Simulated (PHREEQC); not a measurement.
Part of a PHREEQC output (ion-association model, phreeqc.dat) (species under 1e-09 mol/kgw left out):

```
Initial solution 1.

-----------------------------Solution composition------------------------------

	Elements           Molality       Moles

	F                 4.730e-02   4.730e-02
	Na                1.300e-03   1.300e-03
	Si                2.600e-04   2.600e-04

----------------------------Description of solution----------------------------

                                       pH  =   2.328      Charge balance
                                       pe  =   4.000
    Specific Conductance (µS/cm,  35°C)  = 2469
                        Density (g/cm³)  =   0.99448
                               Volume (L)  =   1.00653
                        Activity of water  =   0.999
                 Ionic strength (mol/kgw)  =   6.639e-03
                       Mass of water (kg)  =   1.000e+00
                 Total alkalinity (eq/kg)  =  -4.600e-02
                       Temperature (°C)  =  35.00
                  Electrical balance (eq)  =  -3.960e-13
 Percent error, 100*(Cat-|An|)/(Cat+|An|)  =  -0.00
                               Iterations  =  11
                                  Total H  = 1.110574e+02
                                  Total O  = 5.550622e+01

----------------------------Distribution of species----------------------------

                                               Log       Log       Log    mole V
   Species          Molality    Activity  Molality  Activity     Gamma  cm³/mol

   H+              5.083e-03   4.699e-03    -2.294    -2.328    -0.034      0.00
   H2O             5.551e+01   9.991e-01     1.744    -0.000     0.000     18.12
F             4.730e-02
   HF              3.907e-02   3.913e-02    -1.408    -1.408     0.001     12.90
   F-              5.051e-03   4.621e-03    -2.297    -2.335    -0.039     -1.24
   HF2-            8.086e-04   7.407e-04    -3.092    -3.130    -0.038     22.46
   SiF6-2          2.600e-04   1.844e-04    -3.585    -3.734    -0.149     43.20
   NaF             3.158e-06   3.162e-06    -5.501    -5.500     0.001      7.59
Na            1.300e-03
   Na+             1.297e-03   1.189e-03    -2.887    -2.925    -0.038     -0.95
   NaF             3.158e-06   3.162e-06    -5.501    -5.500     0.001      7.59
Si            2.600e-04
   SiF6-2          2.600e-04   1.844e-04    -3.585    -3.734    -0.149     43.20

------------------------------Saturation indices-------------------------------

  Phase               SI** log IAP   log K(308 K,   1 atm)

  Chalcedony       -6.77    -10.20   -3.44  SiO2
  H2(g)           -12.73    -15.85   -3.12  H2
  H2O(g)           -1.26     -0.00    1.26  H2O
  O2(g)           -54.61    -57.56   -2.96  O2
  Quartz           -6.37    -10.20   -3.84  SiO2
  SiO2(a)          -7.57    -10.20   -2.63  SiO2

**For a gas, SI = log10(fugacity). Fugacity = pressure * phi / 1 atm.
  For ideal gases, phi = 1.
```

Problem. What share of the F does its main species hold, and what mean charge does dissolved F carry?

Solution. HF holds 83 % of the F; over all its species the charge per F is -0.13.

This is a speciation only: nothing precipitates in the calculation. SiF6-2 is the database's only silicon fluoride. Rows of some solids may be left out of the saturation table. The pe isn't typed and stays at its default of 4, so the indices of metals, sulfur and redox gases mean little. The printed conductance leaves out ions that have no diffusion coefficient in the database. Solids whose constants lack an enthalpy keep their 25 °C log K in the table.
